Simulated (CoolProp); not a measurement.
Vapour-liquid equilibrium of R125 (1) + CF3OCH3 (HFE-143m) (2) at 294 K; x and y are mole fractions of (1).

Computed with CoolProp (multi-fluid Helmholtz-energy mixture model, Lemmon 2005 and Akasaka 2012; pair parameters Bell 2016).

```
x     bubble pressure (bar)  y at the bubble point  dew pressure at overall composition x (bar)  liquid density (mol/L)
----  ---------------------  ---------------------  -------------------------------------------  ----------------------
0.05                  5.380                  0.095                                        5.232                   11.02
0.2                   6.338                  0.335                                        5.761                   10.92
0.35                  7.361                  0.522                                        6.410                   10.81
0.5                   8.435                  0.669                                        7.226                   10.68
0.65                  9.552                  0.788                                        8.279                   10.53
0.8                   10.71                  0.888                                        9.675                   10.37
0.95                  11.92                  0.974                                        11.56                   10.18
```

No azeotrope shows between x = 0.05 and 0.95.

The pair parameters rest on a limited set of measurements; away from them the model extrapolates.
